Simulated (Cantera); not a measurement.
Input: 1 mol Si, 3.4 mol Br2, at 750 K and 10.0 Torr.

Cantera equilibrium calculation (NASA polynomials, part measured and part estimated; ideal gas, pure solids and liquids). Candidate condensed phases: Br2, Si; 9 gas species. Kinetics and transport are ignored.

Base state: Br2 0.583, SiBr4 0.417, Br 0.000754 (mole fractions); condensed: gas only.

### Question
What changes in the equilibrium state with this change: pressure from 10.0 Torr to 1.00 Torr?

### Answer
```
species    before    after
-------  --------  -------
Br2         0.583    0.581
SiBr4       0.417    0.416
Br       0.000754  0.00238
```

### Question
What changes in the equilibrium state with this change: temperature from 750 K to 1550 K?

### Answer
```tsv
species	before	after
Br	0.000754	0.690
SiBr4	0.417	0.249
Br2	0.583	0.0424
SiBr3	<1e-9	0.0108
SiBr2	<1e-9	0.00751
```
The tables' values for SiBr3 are old estimates; treat these amounts as uncertain.
